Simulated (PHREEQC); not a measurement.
PHREEQC input (ion-association model, wateq4f.dat):

```
SOLUTION 1
  temp 20
  units mmol/kgw
  pH 7 charge
  Cl 0.172
  Ni 0.086
  S(6) 0.12
  Fe(2) 0.12
END
```

Output (species under 1e-12 mol/kgw left out):

```
Initial solution 1.

-----------------------------Solution composition------------------------------

	Elements           Molality       Moles

	Cl                1.720e-04   1.720e-04
	Fe(2)             1.200e-04   1.200e-04
	Ni                8.600e-05   8.600e-05
	S(6)              1.200e-04   1.200e-04

----------------------------Description of solution----------------------------

                                       pH  =   6.719      Charge balance
                                       pe  =   4.000
                        Activity of water  =   1.000
                 Ionic strength (mol/kgw)  =   7.249e-04
                       Mass of water (kg)  =   1.000e+00
                 Total alkalinity (eq/kg)  =   3.660e-20
                       Temperature (°C)  =  20.00
                  Electrical balance (eq)  =   2.982e-19
 Percent error, 100*(Cat-|An|)/(Cat+|An|)  =   0.00
                               Iterations  =   4
                                  Total H  = 1.110124e+02
                                  Total O  = 5.550670e+01

----------------------------Distribution of species----------------------------

                                               Log       Log       Log    mole V
   Species          Molality    Activity  Molality  Activity     Gamma  cm³/mol

   H+              1.966e-07   1.910e-07    -6.706    -6.719    -0.013      0.00
   OH-             3.665e-08   3.555e-08    -7.436    -7.449    -0.013     (0)
   H2O             5.551e+01   1.000e+00     1.744    -0.000     0.000     18.05
Cl            1.720e-04
   Cl-             1.719e-04   1.668e-04    -3.765    -3.778    -0.013     (0)
   NiCl+           3.232e-08   3.136e-08    -7.491    -7.504    -0.013     (0)
   FeCl+           2.487e-08   2.414e-08    -7.604    -7.617    -0.013     (0)
   NiCl2           1.899e-11   1.899e-11   -10.722   -10.721     0.000     (0)
Fe(2)         1.200e-04
   Fe+2            1.181e-04   1.048e-04    -3.928    -3.980    -0.052     (0)
   FeSO4           1.759e-06   1.759e-06    -5.755    -5.755     0.000     (0)
   FeOH+           1.223e-07   1.187e-07    -6.912    -6.926    -0.013     (0)
   FeCl+           2.487e-08   2.414e-08    -7.604    -7.617    -0.013     (0)
   Fe(OH)2         3.399e-12   3.399e-12   -11.469   -11.469     0.000     (0)
   FeHSO4+         2.245e-12   2.178e-12   -11.649   -11.662    -0.013     (0)
Ni            8.600e-05
   Ni+2            8.448e-05   7.485e-05    -4.073    -4.126    -0.053     (0)
   NiSO4           1.446e-06   1.447e-06    -5.840    -5.840     0.000     (0)
   NiOH+           3.900e-08   3.784e-08    -7.409    -7.422    -0.013     (0)
   NiCl+           3.232e-08   3.136e-08    -7.491    -7.504    -0.013     (0)
   Ni(OH)2         2.052e-10   2.052e-10    -9.688    -9.688     0.000     (0)
   NiCl2           1.899e-11   1.899e-11   -10.722   -10.721     0.000     (0)
   Ni(SO4)2-2      9.489e-12   8.406e-12   -11.023   -11.075    -0.053     (0)
S(6)          1.200e-04
   SO4-2           1.168e-04   1.036e-04    -3.933    -3.985    -0.052     (0)
   FeSO4           1.759e-06   1.759e-06    -5.755    -5.755     0.000     (0)
   NiSO4           1.446e-06   1.447e-06    -5.840    -5.840     0.000     (0)
   HSO4-           1.781e-09   1.728e-09    -8.749    -8.762    -0.013     (0)
   Ni(SO4)2-2      9.489e-12   8.406e-12   -11.023   -11.075    -0.053     (0)
   FeHSO4+         2.245e-12   2.178e-12   -11.649   -11.662    -0.013     (0)

------------------------------Saturation indices-------------------------------

  Phase               SI** log IAP   log K(293 K,   1 atm)

  Bunsenite        -3.44      9.31   12.75  NiO
  H2(g)           -21.44    -24.57   -3.13  H2
  H2O(g)           -1.64     -0.00    1.64  H2O
  Melanterite      -5.69     -7.96   -2.27  FeSO4:7H2O
  Morenosite       -5.71     -8.11   -2.40  NiSO4:7H2O
  Ni(OH)2          -1.11      9.31   10.42  Ni(OH)2
  Ni4(OH)6SO4     -12.17     19.83   32.00  Ni4(OH)6SO4
  O2(g)           -42.03    -44.89   -2.85  O2
  Retgersite       -6.06     -8.11   -2.05  NiSO4:6H2O

**For a gas, SI = log10(fugacity). Fugacity = pressure * phi / 1 atm.
  For ideal gases, phi = 1.
```

Precipitation was switched off in this run. Rows of some solids may be left out of the saturation table. The pe isn't typed and stays at its default of 4, so the indices of metals, sulfur and redox gases mean little.
